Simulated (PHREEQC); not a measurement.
Predominance of As at 25 °C: total As 0.0006 mol/kgw, in an inert sodium salt; pH is set by adding NaOH or an inert acid, and the ionic strength runs from 0.0028 to 0.14 mol/kgw over the map. No CO2 enters from the air. The second axis is pe, inside the stability field of water, with full redox equilibrium. The run lets Arsenolite, As_native precipitate or redissolve, and no other solid.  Each point names the form that holds most of the As.

All values are PHREEQC results (ion-association model, wateq4f.dat), not measurements.

Task: At pe = 16, how does the predominant form change with pH (grid from 1 to 4, step 1)?

Result: H3AsO4 (aq) at pH 1 to 2; H2AsO4- at pH 3 to 4.

Task: At pe = 11, how does the predominant form change with pH (grid from 1 to 9, step 1)?

Result: H3AsO4 (aq) at pH 1 to 2; H2AsO4- at pH 3 to 7; HAsO4-2 at pH 8 to 9.

Phases and species missing from the database can't appear, and slow reactions may keep a real system off this map.
